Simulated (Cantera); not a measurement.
# Reactions in the system H-N-O-V

Source: NASA polynomial tables (part measured, part estimated), evaluated in Cantera. Values are per mole of reaction as written; species without (g) are pure solids or liquids, kept so even where they would boil at 1 bar. VO: taken at fixed stoichiometry.

7 V + N₂O(g) + 6 OH(g) = 2 NH₃(g) + 7 VO

```
T (K)  ΔH° (kJ)  ΔS° (J/K)  ΔG° (kJ)  log10 K
-----  --------  ---------  --------  -------
300     -3432.0     -866.0   -3172.2   552.32
725     -3417.3     -839.5   -2808.6   202.35
775     -3414.1     -835.2   -2766.8   186.47
825     -3410.6     -830.9   -2725.1   172.54
875     -3406.9     -826.6   -2683.7   160.20
925     -3403.1     -822.3   -2642.4   149.22
```
